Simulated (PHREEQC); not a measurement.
Part of a PHREEQC output (ion-association model, phreeqc.dat) (species under 1e-09 mol/kgw left out):

```
Initial solution 1.

-----------------------------Solution composition------------------------------

	Elements           Molality       Moles

	Ca                2.800e-04   2.800e-04
	Cl                4.560e-03   4.560e-03
	Fe(2)             2.200e-02   2.200e-02
	Na                1.300e-01   1.300e-01
	S(6)              8.700e-02   8.700e-02

----------------------------Description of solution----------------------------

                                       pH  =   2.965      Charge balance
                                       pe  =   4.000
    Specific Conductance (µS/cm,  25°C)  = 12525
                        Density (g/cm³)  =   1.00850
                               Volume (L)  =   1.00421
                        Activity of water  =   0.996
                 Ionic strength (mol/kgw)  =   2.175e-01
                       Mass of water (kg)  =   1.000e+00
                 Total alkalinity (eq/kg)  =  -4.000e-03
                       Temperature (°C)  =  25.00
                  Electrical balance (eq)  =  -1.243e-11
 Percent error, 100*(Cat-|An|)/(Cat+|An|)  =  -0.00
                               Iterations  =   8
                                  Total H  = 1.110164e+02
                                  Total O  = 5.585422e+01

----------------------------Distribution of species----------------------------

                                               Log       Log       Log    mole V
   Species          Molality    Activity  Molality  Activity     Gamma  cm³/mol

   H+              1.365e-03   1.084e-03    -2.865    -2.965    -0.100      0.00
   H2O             5.551e+01   9.962e-01     1.744    -0.002     0.000     18.07
Ca            2.800e-04
   Ca+2            1.432e-04   4.497e-05    -3.844    -4.347    -0.503    -17.18
   CaSO4           1.355e-04   1.424e-04    -3.868    -3.846     0.022      7.50
   CaHSO4+         1.366e-06   1.015e-06    -5.865    -5.994    -0.129     (0)
Cl            4.560e-03
   Cl-             4.539e-03   3.219e-03    -2.343    -2.492    -0.149     18.48
   FeCl+           2.129e-05   1.582e-05    -4.672    -4.801    -0.129     (0)
Fe(2)         2.200e-02
   Fe+2            1.115e-02   3.560e-03    -1.953    -2.449    -0.496    -21.22
   FeSO4           1.072e-02   1.127e-02    -1.970    -1.948     0.022     18.97
   FeHSO4+         1.081e-04   8.033e-05    -3.966    -4.095    -0.129     (0)
   FeCl+           2.129e-05   1.582e-05    -4.672    -4.801    -0.129     (0)
   FeOH+           1.411e-09   1.034e-09    -8.851    -8.985    -0.135     (0)
Na            1.300e-01
   Na+             1.193e-01   8.875e-02    -0.923    -1.052    -0.129     -0.91
   NaSO4-          1.069e-02   7.921e-03    -1.971    -2.101    -0.130     17.74
S(6)          8.700e-02
   SO4-2           6.282e-02   1.781e-02    -1.202    -1.749    -0.547     16.15
   FeSO4           1.072e-02   1.127e-02    -1.970    -1.948     0.022     18.97
   NaSO4-          1.069e-02   7.921e-03    -1.971    -2.101    -0.130     17.74
   HSO4-           2.526e-03   1.877e-03    -2.598    -2.727    -0.129     40.67
   CaSO4           1.355e-04   1.424e-04    -3.868    -3.846     0.022      7.50
   FeHSO4+         1.081e-04   8.033e-05    -3.966    -4.095    -0.129     (0)
   CaHSO4+         1.366e-06   1.015e-06    -5.865    -5.994    -0.129     (0)

------------------------------Saturation indices-------------------------------

  Phase               SI** log IAP   log K(298 K,   1 atm)

  Gypsum           -1.52     -6.10   -4.58  CaSO4:2H2O
  H2(g)           -13.98    -17.08   -3.10  H2
  H2O(g)           -1.50     -0.00    1.50  H2O
  Halite           -5.11     -3.54    1.57  NaCl
  Melanterite      -2.00     -4.21   -2.21  FeSO4:7H2O
  O2(g)           -55.33    -58.22   -2.89  O2

**For a gas, SI = log10(fugacity). Fugacity = pressure * phi / 1 atm.
  For ideal gases, phi = 1.
```

Question: What share of the Na does its main species hold, and what mean charge does dissolved Na carry?

Answer: Na+ holds 92 % of the Na; over all its species the charge per Na is 0.84.

No solid was allowed to form. Complexes and solids missing from the database can't appear. Rows of some solids may be left out of the saturation table. The pe isn't typed and stays at its default of 4, so the indices of metals, sulfur and redox gases mean little.
